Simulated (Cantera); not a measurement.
A freely propagating, adiabatic, planar premixed flame of 5.38 % C2H6, 19.8 % O2, 74.8 % N2, equivalence ratio 0.95, unburnt at 673 K and 5.00 bar; multicomponent+Soret transport, grid criteria slope 0.08 and curve 0.16, no radiation.

Computed with Cantera and GRI-Mech 3.0 (53 species, 325 reactions). Burning velocities carry a grid error of a few per cent, more on coarse grids.

Question: Predict: laminar burning velocity; thermal thickness; peak x(HCN); peak x(C2H); peak x(CO).

Answer: 
```json
{
  "laminar_burning_velocity": "118 cm/s",
  "thermal_thickness": "0.0749 mm",
  "peak x(HCN)": "3.78e-6",
  "peak x(C2H)": "2.80e-6",
  "peak x(CO)": "0.0563"
}
```
